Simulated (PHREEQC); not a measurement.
Consider water at 10 °C with 0.024 mol/kgw NaOH and 0.0035 mol/kgw K2SiO3. Closed to the air; pH follows from the charge balance.

Model: ion-association model, phreeqc.dat, run in PHREEQC.

Question: Give the saturation index SI = log(IAP/K) of Chalcedony (SiO2), Quartz (SiO2), SiO2(a) (SiO2), before anything precipitates. Which could form?

Answer: Chalcedony -1.70; Quartz -1.23; SiO2(a) -2.60. All of them are undersaturated. (pH 12.88.)

At this temperature some constants are extrapolated from 25 °C, and those without enthalpy data are left unchanged.
